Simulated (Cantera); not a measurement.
What does this Cantera script print?

```python
import numpy as np
import cantera as ct

gas_names = """
    C CCL CCLF3 CCL2 CCL2F2 CCL3 CCL3F CCL4 CF CF2 CF3 CF4 CH CHCL CHCLF2 CHCL2F CHCL3 CHF3 CH2 CH2CLF
    CH2CL2 CH2F2 CH3 CH3CL CH3F CH4 C2 C2CL2 C2CL4 C2CL6 C2F2 C2F4 C2H C2HCL C2HF C2H2,acetylene
    C2H2,vinylidene C2H3,vinyl C2H4 C2H5 C2H6 C3 C3H3,propargyl C3H4,allene C3H4,propyne C3H4,cyclo-
    C3H5,allyl C3H6,propylene C3H6,cyclo- C3H7,n-propyl C3H7,i-propyl C3H8 C4 C4H2 C4H4,1,3-cyclo-
    C4H6,butadiene C4H6,2-butyne C4H6,cyclo- C4H8,1-butene C4H8,cis2-buten C4H8,tr2-butene
    C4H8,isobutene C4H8,cyclo- C4H9,n-butyl C4H9,i-butyl C4H9,s-butyl C4H9,t-butyl C4H10,isobutane
    C4H10,n-butane C5 C5H6,1,3cyclo- C5H8,cyclo- C5H10,1-pentene C5H10,cyclo- C5H11,pentyl
    C5H11,t-pentyl C5H12,n-pentane C5H12,i-pentane CH3C(CH3)2CH3 C6H2 C6H5,phenyl C6H6 C6H10,cyclo-
    C6H12,1-hexene C6H12,cyclo- C6H13,n-hexyl C7H7,benzyl C7H8 C7H14,1-heptene C7H15,n-heptyl
    C7H16,n-heptane C8H8,styrene C8H10,ethylbenz C8H16,1-octene C8H17,n-octyl C8H18,isooctane
    C8H18,n-octane C9H19,n-nonyl C10H8,naphthale C10H21,n-decyl C12H9,o-bipheny C12H10,bipheny CL CLF
    CLF3 CL2 F F2 H HCL HF H2 H2F2 H3F3 H4F4 H5F5 H6F6 H7F7 Si SiC SiC2 SiC4H12 SiCL SiCL2 SiCL3 SiCL4
    SiF SiF2 SiF3 SiF4 SiH SiHCL3 SiHF3 SiH2 SiH2CL2 SiH2F2 SiH3 SiH3CL SiH3F SiH4 Si2 Si2C Si3
""".split()
cond_names = """
    C(gr) C6H6(L) C7H8(L) C8H18(L),n-octa Si(cr) Si(L) SiC(b)
""".split()


def load(file, names, dense=False):
    # The tables refer to 1 bar. Condensed volumes are neglected.
    table = {s.name: s for s in ct.Species.list_from_file(file)}
    out = []
    for n in names:
        d = dict(table[n].input_data)
        d["thermo"] = dict(d["thermo"], **{"reference-pressure": 1e5})
        if dense:
            d["equation-of-state"] = {"model": "constant-volume", "density": "1e6 g/cm^3"}
        out.append(ct.Species.from_dict(d))
    return out


gas = ct.Solution(thermo="ideal-gas", species=load("nasa_gas.yaml", gas_names))
cond = {s.name: ct.Solution(thermo="fixed-stoichiometry", species=[s], name=s.name)
        for s in load("nasa_condensed.yaml", cond_names, dense=True)}
atoms = {
    '(CH3)2SiCl2': {'C': 2, 'H': 6, 'Si': 1, 'CL': 2},
    'H2': {'H': 2},
    'HF': {'H': 1, 'F': 1},
}
top_T = {'C(gr)': 4500, 'SiC(b)': 3050}  # K; cautious upper limits of use, not melting points


def equilibrate(T, P, feed):
    n = {}
    for name, mol in feed.items():
        for a, k in atoms[name].items():
            n[a] = n.get(a, 0.0) + k * mol
    gas.TPX = T, P, n
    mass = sum(n.values()) * gas.mean_molecular_weight
    gas.equilibrate("TP")
    valid = [c for c in cond.values() if c.min_temp <= T <= top_T.get(c.name, c.max_temp)]
    mix = ct.Mixture([(gas, mass / gas.mean_molecular_weight)] + [(c, 0.0) for c in valid])
    mix.T, mix.P = T, P
    mix.equilibrate("TP", solver="vcs", rtol=1e-11, max_steps=5000)
    return mix


results = []
feed = {'(CH3)2SiCl2': 1, 'H2': 43, 'HF': 0.00058}  # mol
P = 320  # Pa
for T in [998, 1098, 1198, 1298, 1398, 1498, 1598, 1698, 1798, 1898, 1998, 2098]:
    mix = equilibrate(T, P, feed)
    results.append((T, P, feed, dict(zip(mix.species_names, mix.species_moles))))

top = {s: max(r[3][s] / sum(r[3][g] for g in gas_names) for r in results) for s in gas_names}
cols = sorted((s for s in top if top[s] > 1e-05), key=lambda s: -top[s])[:9]
seen = [c for c in cond_names if any(r[3].get(c, 0) > 1e-12 for r in results)]
print("log10 of partial pressures in bar; condensed amounts in mol")
print(f"{'T/K':>10s}" + "".join(f"{s[:9]:>10s}" for s in cols + seen))
for T, P, feed, n in results:
    ng = sum(n[g] for g in gas_names)
    print(f"{T:10.4g}" + "".join(f"{np.log10(max(n[s] / ng * P / 1e5, 1e-99)):10.3f}" for s in cols)
          + "".join(f"{n.get(c, 0):10.4g}" for c in seen))
```

It prints:

```
log10 of partial pressures in bar; condensed amounts in mol
       T/K        H2         H       HCL        Si        CL C2H2,acet       CH4     SiCL2      SiC2     C(gr)    SiC(b)
       998    -2.514    -9.924    -3.867   -19.215   -11.308   -11.480    -6.038    -8.408   -24.818    0.9879    0.9987
      1098    -2.514    -8.864    -3.866   -16.734   -10.263   -10.409    -6.465    -7.980   -21.556    0.9953    0.9997
      1198    -2.514    -7.978    -3.866   -14.669    -9.392    -9.519    -6.822    -7.625   -18.844    0.9982    0.9996
      1298    -2.514    -7.227    -3.866   -12.924    -8.653    -8.767    -7.126    -7.327   -16.555    0.9996    0.9993
      1398    -2.514    -6.582    -3.867   -11.431    -8.019    -8.124    -7.387    -7.073   -14.597         1    0.9987
      1498    -2.514    -6.022    -3.867   -10.139    -7.468    -7.569    -7.614    -6.855   -12.904     1.001    0.9979
      1598    -2.514    -5.531    -3.868    -9.010    -6.986    -7.084    -7.812    -6.666   -11.427     1.001    0.9968
      1698    -2.515    -5.097    -3.869    -8.016    -6.561    -6.657    -7.987    -6.502   -10.127    0.9982    0.9951
      1798    -2.516    -4.712    -3.872    -7.133    -6.183    -6.280    -8.144    -6.359    -8.974    0.9923    0.9921
      1898    -2.520    -4.367    -3.878    -6.344    -5.847    -5.944    -8.287    -6.236    -7.946    0.9827    0.9831
      1998    -2.527    -4.058    -3.887    -5.636    -5.547    -5.647    -8.423    -6.132    -7.023    0.9817    0.9471
      2098    -2.539    -3.782    -3.905    -4.995    -5.280    -5.385    -8.558    -6.049    -6.190      1.05    0.7989
```

Method: chemical equilibrium by Gibbs-energy minimisation in Cantera with the NASA 1993 tables (ideal gas, pure condensed phases). The feed counts by its element totals alone. The tables' values for SiCl are old estimates; treat these amounts as uncertain. Gases not in the tables: Si2H6 and higher silanes.
